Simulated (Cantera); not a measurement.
What does this Cantera script print?

```python
import numpy as np
import cantera as ct

gas = ct.Solution("gri30.yaml")
gas.TPX = 1775, 180000, {'C2H4': 1, 'O2': 2, 'N2': 15.4}
reactor = ct.IdealGasReactor(gas, energy="on", clone=False)
net = ct.ReactorNet([reactor])
net.rtol, net.atol = 1e-08, 1e-16
show = ['C2H4', 'O2', 'HCN', 'CO', 'HO2']
times = np.geomspace(3e-06, 0.5, 11)

steps = ct.SolutionArray(gas, extra=["t"])
rows = []
print(f"{'t/s':>10s}{'T/K':>9s}{'P/Pa':>11s}" + "".join(f"{s:>11s}" for s in show))
for t in times:
    while net.time < t:
        t_next = net.step()
        steps.append(gas.state, t=t_next)
    rows.append([np.interp(t, steps.t, y) for y in (steps.T, steps.P, *steps(*show).X.T)])
    print(f"{t:10.3e}{rows[-1][0]:9.1f}{rows[-1][1]:11.4g}" + "".join(f"{x:11.3e}" for x in rows[-1][2:]))
rate = np.gradient(steps.T, steps.t)
print("integrator steps:", len(steps.t))
if steps.T.max() > steps.T[0] + 200:
    print(f"time of steepest temperature rise: {steps.t[rate.argmax()]:.4e} s")
gas.TPX = 1775, 180000, {'C2H4': 1, 'O2': 2, 'N2': 15.4}
gas.equilibrate("UV")
print(f"equilibrium (UV): T = {gas.T:.1f} K  " + "  ".join(f"{s} {gas[s].X[0]:.3e}" for s in show))
```

It prints:

```
       t/s      T/K       P/Pa       C2H4         O2        HCN         CO        HO2
 3.000e-06   1774.4    1.8e+05  5.419e-02  1.086e-01  2.991e-13  1.595e-05  1.052e-05
 9.984e-06   2219.3  2.377e+05  5.106e-03  5.345e-02  1.030e-05  4.968e-02  1.650e-04
 3.323e-05   2802.3  3.061e+05  5.925e-21  3.102e-03  3.529e-09  7.849e-02  1.444e-06
 1.106e-04   2893.7  3.142e+05  2.266e-20  1.933e-03  1.500e-08  7.802e-02  1.114e-06
 3.680e-04   2906.3  3.152e+05  3.521e-20  1.552e-03  3.080e-08  7.823e-02  9.458e-07
 1.225e-03   2902.4  3.148e+05  3.658e-20  1.484e-03  3.619e-08  7.841e-02  9.066e-07
 4.076e-03   2902.4  3.148e+05  3.661e-20  1.483e-03  3.629e-08  7.841e-02  9.059e-07
 1.356e-02   2902.4  3.148e+05  3.661e-20  1.483e-03  3.629e-08  7.841e-02  9.059e-07
 4.514e-02   2902.4  3.148e+05  3.661e-20  1.483e-03  3.629e-08  7.841e-02  9.059e-07
 1.502e-01   2902.4  3.148e+05  3.661e-20  1.483e-03  3.629e-08  7.841e-02  9.059e-07
 5.000e-01   2902.4  3.148e+05  3.661e-20  1.483e-03  3.629e-08  7.841e-02  9.059e-07
integrator steps: 1425
time of steepest temperature rise: 1.0673e-05 s
equilibrium (UV): T = 2902.4 K  C2H4 3.852e-20  O2 1.483e-03  HCN 3.629e-08  CO 7.841e-02  HO2 9.059e-07
```

Detailed kinetics in Cantera: GRI-Mech 3.0 (53 species, 325 reactions). GRI-Mech 3.0 was tuned for natural gas; its chemistry of ethylene as a main component is partial and can be far from experiment.
